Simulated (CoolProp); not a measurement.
CHF3 (R23) at 293.15 K and 2.43 MPa is compressed adiabatically to 7.05 MPa with isentropic efficiency 0.6. Each further row changes one setting.

The numbers come from the reference Helmholtz-energy equation of state, Penoncello 2003 in CoolProp.

```csv
case,work (kJ/kg),final temperature (K),final density (kg/m³)
as stated,50.4,…,207
efficiency 1,30.3,361.3,232
efficiency 0.65,…,…,…
```

### Question
Some entries are withheld; supply them.

### Answer

- as stated, final temperature (K): 377.3
- efficiency 0.65, work (kJ/kg): 46.6
- efficiency 0.65, final temperature (K): 374.1
- efficiency 0.65, final density (kg/m³): 211
